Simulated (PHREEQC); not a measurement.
Predominance of Cd at 25 °C: total Cd 6e-06 mol/kgw, in an inert sodium salt; pH is set by adding NaOH or an inert acid, and the ionic strength runs from 0.010 to 0.41 mol/kgw over the map. No CO2 enters from the air. The second axis is log10 of total C(4) in mol/kgw; Cd is present as Cd, under 0.21 atm of O2. Solids allowed: Cd(OH)2, Otavite. Others were left out.  Each point names the form that holds most of the Cd.

The numbers come from PHREEQC with the ion-association model, wateq4f.dat.

### Question
At log total C(4) = -3.5, how does the predominant form change with pH (grid from 2 to 12, step 0.62)?

### Answer
Cd+2 at pH 2 to 7; Otavite (solid) at pH 7.62 to 10.75; Cd(OH)2 (solid) at pH 11.38 to 12.

### Question
At log total C(4) = -7, how does the predominant form change with pH (grid from 2 to 12, step 0.62)?

### Answer
Cd+2 at pH 2 to 9.5; Cd(OH)2 (solid) at pH 10.12 to 12.

Phases and species missing from the database can't appear, and slow reactions may keep a real system off this map.
